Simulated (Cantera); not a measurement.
Charge: 1 mol acetone, 0.4 mol H2O, equilibrated at 650 K and 1.00 Torr.

Equilibrium computed with Cantera from the NASA thermochemical tables; the gas is ideal and each condensed phase is pure. Candidate condensed phases: C, C6H6, C7H8, C8H18, H2O; 110 gas species. The feed counts by its element totals alone. Kinetics and transport are ignored.

Base state: H2 0.726, H2O 0.109, CO2 0.103, CO 0.0441, CH4 0.0183 (mole fractions); condensed: C(graphite).

Task: What changes in the equilibrium state with this change: acetone replaced by CO?

Result: 
```
species           before    after
----------------  ------  -------
CO2                0.103    0.539
H2                 0.726    0.266
CO                0.0441    0.101
CH4               0.0183  0.00246
H2O                0.109   0.0914
C(graphite), mol    2.36    0.292
```
